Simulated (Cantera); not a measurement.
**Reactions in the system C-Fe-O-S**

Standard-state values (1 bar) from the NASA 1993 polynomials, evaluated with Cantera. Values are per mole of reaction as written; species without (g) are pure solids or liquids, kept so even where they would boil at 1 bar.

10 C + Fe2O3 + 7 O(g) = 2 Fe(CO)5(g)

```
T (K)  ΔH° (kJ)  ΔS° (J/K)  ΔG° (kJ)  log10 K
-----  --------  ---------  --------  -------
573     -2379.1     -402.9   -2148.2   195.83
648     -2382.0     -407.7   -2117.8   170.71
723     -2385.7     -413.1   -2087.0   150.78
798     -2390.0     -418.8   -2055.8   134.57
873     -2394.7     -424.3   -2024.2   121.11
948     -2399.2     -429.3   -1992.2   109.77
```

Fe2(SO4)3 = 3 SO2(g) + 2 Fe + 2 O3(g)

```json
[
 {"T (K)": "573", "ΔH° (kJ)": "1966.2", "ΔS° (J/K)": "947.3", "ΔG° (kJ)": "1423.4", "log10 K": "-129.75"},
 {"T (K)": "648", "ΔH° (kJ)": "1962.3", "ΔS° (J/K)": "940.9", "ΔG° (kJ)": "1352.6", "log10 K": "-109.03"},
 {"T (K)": "723", "ΔH° (kJ)": "1958.2", "ΔS° (J/K)": "934.9", "ΔG° (kJ)": "1282.2", "log10 K": "-92.64"},
 {"T (K)": "798", "ΔH° (kJ)": "1954.1", "ΔS° (J/K)": "929.5", "ΔG° (kJ)": "1212.3", "log10 K": "-79.35"},
 {"T (K)": "873", "ΔH° (kJ)": "1950.2", "ΔS° (J/K)": "924.8", "ΔG° (kJ)": "1142.8", "log10 K": "-68.38"},
 {"T (K)": "948", "ΔH° (kJ)": "1946.8", "ΔS° (J/K)": "921.2", "ΔG° (kJ)": "1073.6", "log10 K": "-59.15"}
]
```
